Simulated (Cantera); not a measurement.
A closed system holds: 1 mol Cu, a varied amount of NH₃, 35 mol CO, at 725 °C and 10.0 bar.

Equilibrium computed with Cantera from the NASA thermochemical tables; the gas is ideal and each condensed phase is pure. Candidate condensed phases: C, C₆H₆, C₇H₈, C₈H₁₈, Cu, CuO, Cu(OH)₂, Cu₂O, H₂O; 139 gas species. Equilibrium is a limit: real reactors are often held back by kinetics, nucleation or transport.

At 0.39 mol NH₃, list the 6 most abundant gas species with their mole fractions, and the condensed phases.

CO₂ 0.636, CO 0.328, H₂O 0.0153, H₂ 0.0114, N₂ 0.00900, CH₄ 0.000127. Condensed: C(graphite) + Cu(s).
